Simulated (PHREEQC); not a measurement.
A solution holds 0.0022 mol/kgw H2S, 0.0043 mol/kgw HCl and 0.022 mol/kgw NaAsO2, at 25 °C. Closed to the air; pH follows from the charge balance.

Model: ion-association model, wateq4f.dat, run in PHREEQC.

```tsv
quantity	before	after
pH	9.66	10.57
ionic strength (mol/kgw)	0.0220	0.0220
H2AsO3- (mol/kgw)	0.0165	0.0204
H3AsO3 (mol/kgw)	0.00439	0.000672
HAsO3-2 (mol/kgw)	2.33e-7	2.30e-6
SI of Arsenolite (As2O3)	-3.33	-4.96
```

**Question.** Name the change that produced these shifts.
(A) HCl left out
(B) diluted 100-fold with water
(C) temperature from 25 to 75 °C
(D) H2S left out
(E) H2S from 0.0022 to 0.00242 mol/kgw

**Answer.** A, HCl left out

Precipitation was switched off in this run.
